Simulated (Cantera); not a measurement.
Feed: 1 mol SiH₄, 0.91 mol C₂H₂, a varied amount of H₂, at 1.00 bar.

Equilibrium computed with Cantera from the NASA thermochemical tables; the gas is ideal and each condensed phase is pure. Candidate condensed phases: C, C₆H₆, C₇H₈, C₈H₁₈, Si, SiC; 87 gas species. The numbers say what is thermodynamically allowed, not how fast it happens.

Q: What condenses at these points (T in K, n(H₂) in mol): (1775, 880); (1900, 110); (2025, 170); (2025, 1300); (1800, 72)?

A: 
| T (K) | n(H₂) in mol | condensed phases | Si condensed (%) |
|---|---|---|---|
| 1775 | 880 | SiC | 99.9 |
| 1900 | 110 | C + SiC | 100.0 |
| 2025 | 170 | C + SiC | 99.8 |
| 2025 | 1300 | SiC | 96.5 |
| 1800 | 72 | C + SiC | 100.0 |
